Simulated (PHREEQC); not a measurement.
0.37 g of hydrous ferric oxide (600 m²/g; 0.2 weak and 0.005 strong sites per Fe, Dzombak-Morel constants, diffuse double layer) in 1 kg of water with 0.05 mol/kgw of an inert sodium salt and 0.012 mmol/kgw Na2HAsO4 and 1.2 mmol/kgw NaAsO2, at 25 °C; the pH is set by adding NaOH or the inert anion's acid. The system is closed to oxygen. CO2 from the air is kept out. Nothing may precipitate in this run.

Model: ion-association model, wateq4f.dat, run in PHREEQC.

Predict surface charge σ (C/m²) at pH = 4.67, 5.33, 8.


```tsv
pH	surface charge σ (C/m²)
4.67	0.056
5.33	0.034
8	-0.009
```
